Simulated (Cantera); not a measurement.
Source: NASA polynomial tables (part measured, part estimated), evaluated in Cantera. Values are per mole of reaction as written; species without (g) are pure solids or liquids, kept so even where they would boil at 1 bar.

### Question
Between 300 and 723 K, where is each reaction favourable under standard conditions?
- 2 Li₃N → 6 Li(g) + N₂(g)

### Answer
- 2 Li₃N → 6 Li(g) + N₂(g): ΔG° is 1015 kJ at 300 K and 640 kJ at 723 K; it stays positive (K < 1). ΔH° is 1268 kJ and ΔS° 868 J/K at 723 K.
